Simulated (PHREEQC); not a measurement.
**Nickel, zinc or cadmium bath**

Consider water at 25 °C with 29 mmol/kgw CdCl2, 49 mmol/kgw H3BO3 and 130 mmol/kgw NiCl2. Closed to the air; pH follows from the charge balance.

Computed with PHREEQC (ion-association model, wateq4f.dat).

Q: Give the saturation index SI = log(IAP/K) of CdOHCl (CdOHCl), Ni(OH)2 (Ni(OH)2), before anything precipitates. Which could form?

A: CdOHCl -2.24; Ni(OH)2 -1.99. All of them are undersaturated. (pH 5.17.)

A positive SI says that a solid can form, not how fast.
